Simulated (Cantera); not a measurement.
**Carbon deposition, reforming and gasification: CO + NH₃**

A closed system holds: 1 mol CO, 0.57 mol NH₃, held at 873.15 K.

These are equilibrium values from Cantera (NASA tables, ideal gas, pure condensed phases), not measurements of a reactor. Candidate condensed phases: C, C₆H₆, C₇H₈, C₈H₁₈, H₂O; 136 gas species. The ideal-gas law is rough above about 30 bar. Equilibrium is a limit: real reactors are often held back by kinetics, nucleation or transport.

```csv
P (Pa),x CO,x H₂,x H₂O,x N₂,x CO₂,x CH₄,n C(graphite)
10,0.467,0.400,7.91e-5,0.133,0.000246,7.15e-6,0.000681
100,0.463,0.400,0.000785,0.134,0.00243,7.16e-5,0.00670
1000,0.431,0.402,0.00736,0.137,0.0210,0.000725,0.0576
10000,0.294,0.398,0.0496,0.154,0.0979,0.00708,0.260
100000,0.126,0.306,0.163,0.184,0.179,0.0419,0.464
1000000,0.0433,0.152,0.278,0.212,0.212,0.103,0.519
10000000,0.0140,0.0565,0.336,0.226,0.223,0.143,0.523
```
x: gas mole fraction; n: condensed amount in mol.

From 10.0 Pa to 100 bar the condensed part is C(graphite). The main C-bearing gas is CO at 10.0 Pa and CO₂ at 100 bar. The share of C in condensed phases is highest at 100 bar (52.3 %) and lowest at 10.0 Pa (0.1 %).
